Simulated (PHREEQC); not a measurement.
PHREEQC input (Pitzer model, pitzer.dat):

```
SOLUTION 1
  temp 43
  pressure 100
  units mol/kgw
  pH 7 charge
  Cl 0.0627
  Li 0.0063
  Ca 0.0062
  Mg 0.022
END
```

Output:

```
Initial solution 1.

-----------------------------Solution composition------------------------------

	Elements           Molality       Moles

	Ca                6.200e-03   6.200e-03
	Cl                6.270e-02   6.270e-02
	Li                6.300e-03   6.300e-03
	Mg                2.200e-02   2.200e-02

----------------------------Description of solution----------------------------

                                       pH  =   6.502      Charge balance
                                       pe  =   4.000
    Specific Conductance (µS/cm,  43°C)  = 9111
                        Density (g/cm³)  =   0.99776
                               Volume (L)  =   1.00530
                        Activity of water  =   0.998
                 Ionic strength (mol/kgw)  =   9.090e-02
                       Mass of water (kg)  =   1.000e+00
                 Total alkalinity (eq/kg)  =   6.052e-17
                       Temperature (°C)  =  43.00
                           Pressure (atm)  = 100.00
                  Electrical balance (eq)  =   8.106e-13
 Percent error, 100*(Cat-|An|)/(Cat+|An|)  =   0.00
                               Iterations  =   8
                         Gamma iterations  =   3
                      Osmotic coefficient  =   0.88143
                         Density of water  =   0.99532
                                  Total H  = 1.110124e+02
                                  Total O  = 5.550622e+01

----------------------------Distribution of species----------------------------

                                                    MacInnes  MacInnes
                                MacInnes       Log       Log       Log    mole V
   Species          Molality    Activity  Molality  Activity     Gamma  cm³/mol

   H+              3.946e-07   3.146e-07    -6.404    -6.502    -0.098      0.00
   OH-             1.763e-07   1.225e-07    -6.754    -6.912    -0.158     -3.39
   H2O             5.551e+01   9.985e-01     1.744    -0.001     0.000     18.10
Ca            6.200e-03
   Ca+2            6.200e-03   2.379e-03    -2.208    -2.624    -0.416    -16.67
Cl            6.270e-02
   Cl-             6.270e-02   4.837e-02    -1.203    -1.315    -0.113     18.60
Li            6.300e-03
   Li+             6.300e-03   4.987e-03    -2.201    -2.302    -0.101     -1.34
Mg            2.200e-02
   Mg+2            2.200e-02   8.756e-03    -1.658    -2.058    -0.400    -20.98
   MgOH+           2.183e-07   1.877e-07    -6.661    -6.726    -0.066     (0)

------------------------------Saturation indices-------------------------------

  Phase               SI** log IAP   log K(316 K, 100 atm)

  Bischofite       -9.07     -4.69    4.37  MgCl2:6H2O
  Brucite          -5.29    -15.88  -10.59  Mg(OH)2
  H2O(g)           -1.04     -0.00    1.04  H2O
  MgCl2_2H2O      -17.75     -4.69   13.06  MgCl2:2H2O
  MgCl2_4H2O      -11.16     -4.69    6.47  MgCl2:4H2O
  Portlandite     -11.30    -16.45   -5.15  Ca(OH)2

**For a gas, SI = log10(fugacity). Fugacity = pressure * phi / 1 atm.
  For ideal gases, phi = 1.
```

Precipitation was switched off in this run. Species that the database lacks are ignored. Under pressure, the constants of complexes without a molar volume in the database are unreliable. Constants without temperature data keep their 25 °C values here. Rows of some solids may be left out of the saturation table. The pe isn't typed and stays at its default of 4, so the indices of metals, sulfur and redox gases mean little. Solids whose constants lack an enthalpy keep their 25 °C log K in the table. Solids without a molar volume get a wrong pressure term in the table.
